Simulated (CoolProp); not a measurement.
The fluid at 280.55 K and 2.76 MPa flows at 2.5 m/s in a round tube of 25 mm bore and 45 µm roughness, fully developed (64/Re and Nu = 3.66 if laminar; Colebrook and Gnielinski if turbulent). The same conditions are run with several fluids, on thermodynamics alone (safety and materials aside).

Computed with CoolProp (reference Helmholtz-energy equation of state of each fluid (m-xylene: Zhou 2012; R236EA: Rui 2013; water: Wagner 2002; n-dodecane: Lemmon 2004; R404A: Lemmon 2003)). Blends and air are pseudo-pure fits.

**Question.** Rank m-xylene, R236EA, water, n-dodecane, R404A by Reynolds number, highest first.

**Answer.** R404A (423000), R236EA (180000), m-xylene (73900), water (44500), n-dodecane (23900)

| fluid | Darcy friction factor | pressure drop (Pa/m) | heat-transfer coefficient (W/(m² K)) | mass flow (kg/h) |
|---|---|---|---|---|
| m-xylene | 0.0251 | 2750 | 3320 | 3870 |
| R236EA | 0.0238 | 4440 | 4670 | 6580 |
| water | 0.0264 | 3300 | 9100 | 4420 |
| n-dodecane | 0.0286 | 2720 | 1840 | 3360 |
| R404A | 0.0232 | 3300 | 6480 | 5010 |

Transport values come from each fluid's own correlations; those of R236EA are estimates that may be off by 10 % or more.
